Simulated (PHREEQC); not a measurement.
PHREEQC input (ion-association model, wateq4f.dat):

```
SOLUTION_MASTER_SPECIES
  An  An-  0  An  62.0  # stands for a non-complexing anion
SOLUTION_SPECIES
  An- = An-
    -log_k 0
    -gamma 3.0 0
  PO4-3 + 3H+ = H3PO4  # constants of phreeqc.dat
    -log_k 21.721
    -delta_h -10.1 kJ
PHASES
  Fix_H+
    H+ = H+
    -log_k 0
SOLUTION 1
  temp 25
  units mmol/kgw
  pH 7 charge
  Cl 0.0042
  Pb 0.0021
  P 0.056
  Na 5.056
  An 5
END
SELECTED_OUTPUT 1
  -reset false
  -pH true
  -pe true
  -ionic_strength true
  -water true
  -totals Cl Na P Pb
  -molalities Hfo_wOH Hfo_wOH2+ Hfo_wO- Hfo_sOH Hfo_sOH2+ Hfo_sO- Hfo_wH2PO4 Hfo_wHPO4- Hfo_wPO4-2 Hfo_sOPb+
    Hfo_wOPb+
  -saturation_indices Litharge Cotunnite Laurionite Clpyromorphite Hxypyromorphite Halite
USER_PUNCH 1
  -headings sigma psi
  10 PUNCH EDL("sigma", "Hfo"), EDL("psi", "Hfo")
PRINT
  -reset false
USE solution 1
SURFACE 1
  Hfo_wOH 0.000921348 600 0.41
  Hfo_sOH 2.30337e-05
EQUILIBRIUM_PHASES 1
  Fix_H+ -4 HAn 10
    -force_equality true
  O2(g) -0.68 10
END
# ... the last block is repeated for the other 12 points of pH, with NaOH or the acid as the point needs
```

Selected output (columns that matter, 10 of 13 rows; pH added in front):

```
pH	mu	Na	P	Pb	m_Hfo_wOH	m_Hfo_wOH2+	m_Hfo_wO-	si_Litharge	si_Cotunnite	si_Clpyromorphite	si_Hxypyromorphite	si_Halite	sigma	psi
4	0.0053778	0.005056	1.156e-10	6.9238e-07	0.00037375	0.000485	6.5981e-06	-11.016	-12.348	-17.049	-29.277	-9.3231	0.16664	0.18793
4.67	0.0052114	0.005056	1.7922e-10	6.5588e-08	0.00050177	0.00034695	1.6625e-05	-10.698	-13.369	-17.555	-29.114	-9.3221	0.10381	0.16447
6	0.0050974	0.005056	1.1403e-09	2.5531e-10	0.00061824	0.00020423	4.2873e-05	-10.453	-15.783	-19.326	-29.556	-9.3214	0.031631	0.10477
6.67	0.0050756	0.005056	4.9447e-09	1.4319e-11	0.00063676	0.00017573	5.2856e-05	-10.387	-17.058	-20.076	-29.636	-9.3213	0.015167	0.069752
7.33	0.0050635	0.005056	3.6866e-08	9.3334e-13	0.00064545	0.00016045	5.9484e-05	-10.348	-18.338	-20.776	-29.676	-9.3212	0.005816	0.033396
8.67	0.0050533	0.005056	6.9383e-06	1.6662e-14	0.00066292	0.00013452	7.4844e-05	-10.268	-20.938	-22.357	-29.917	-9.3212	-0.0073098	-0.040658
9.33	0.0051507	0.0051369	3.4622e-05	6.9155e-15	0.00069079	0.00010191	0.00010727	-10.134	-22.125	-24.19	-31.09	-9.3149	-0.015885	-0.071511
10	0.0053122	0.0052987	5.3334e-05	5.7625e-15	0.0006953	7.428e-05	0.0001491	-9.9873	-23.319	-27.593	-33.822	-9.3024	-0.031069	-0.10285
11.33	0.0076857	0.0077594	5.5977e-05	6.4563e-14	0.00058775	2.5706e-05	0.00030786	-9.5253	-25.53	-34.782	-39.674	-9.149	-0.11238	-0.15859
12	0.01695	0.017119	5.5997e-05	3.0739e-12	0.00037047	5.7682e-06	0.00054509	-8.8764	-26.255	-37.048	-41.254	-8.8382	-0.21554	-0.17169
```

H3PO4, which wateq4f.dat lacks, is added to it with the constant of phreeqc.dat. The database has no phosphate complexes of Pb.
